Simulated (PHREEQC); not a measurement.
Dissolve 0.071 mol/kgw HF, 0.089 mol/kgw (CH3)4NF, 0.00034 mol/kgw H2SiF6 and 0.0085 mol/kgw H3PO4 at 60 °C. Closed to the air; pH follows from the charge balance.

Computed with PHREEQC (ion-association model, wateq4f.dat).

Problem. The ionic strength comes out as 0.0898 mol/kgw. What activity coefficients do H2PO4-, HPO4-2, F-, SiF6-2, H+ get?

Solution. H2PO4- 0.78, HPO4-2 0.37, F- 0.76, SiF6-2 0.37, H+ 0.82.

Precipitation was switched off in this run. (CH3)4N+ isn't in the database: it is added as a free cation with an ion size of 4 Å. H3PO4, which wateq4f.dat lacks, is added to it with the constant of phreeqc.dat. Constants without temperature data keep their 25 °C values here. SiF6-2 is the database's only silicon fluoride.
